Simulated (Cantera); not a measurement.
Charge: 1 mol SF₆, 0.039 mol SO₂, 4.6 mol O₂, held at 0.188 Torr.

These are equilibrium values from Cantera (NASA tables, ideal gas, pure condensed phases), not measurements of a reactor. Candidate condensed phases: S; 25 gas species. The tables' values for SOF₂ are old estimates; treat these amounts as uncertain. Kinetics and transport are ignored.

x: gas mole fraction; nothing condenses.

```csv
T (K),x F,x O₂,x O,x SO₂,x SO,x SO₂F₂,x SOF₂
1473,0.545,0.354,0.000105,0.0812,1.95e-6,0.0147,0.00532
1548,0.561,0.341,0.000282,0.0952,7.68e-6,0.00156,0.00133
1623,0.563,0.338,0.000700,0.0972,2.32e-5,0.000173,0.000317
1698,0.563,0.337,0.00161,0.0974,6.26e-5,2.28e-5,8.33e-5
1773,0.563,0.336,0.00344,0.0973,0.000155,3.55e-6,2.44e-5
1848,0.562,0.334,[?],0.0969,[?],[?],7.88e-6
1923,0.560,0.330,0.0131,0.0962,0.000761,1.31e-7,2.77e-6
1998,0.557,0.323,0.0237,0.0949,0.00154,2.98e-8,1.04e-6
2073,0.552,0.312,0.0406,0.0925,0.00295,7.43e-9,4.17e-7
2148,0.544,0.296,0.0663,0.0887,0.00534,1.98e-9,1.74e-7
2223,0.532,[?],[?],0.0827,[?],[?],7.48e-8
2298,0.516,0.242,0.153,0.0738,0.0148,1.56e-10,3.24e-8
2373,0.496,0.204,0.214,0.0616,0.0221,4.33e-11,1.38e-8
```

Q: Some entries are withheld; supply them.

A: 
- 2223, x O₂: 0.273
- 2223, x O: 0.103
- 2223, x SO: 0.00916
- 2223, x SO₂F₂: 5.50e-10
- 1848, x O: 0.00692
- 1848, x SO: 0.000355
- 1848, x SO₂F₂: 6.39e-7
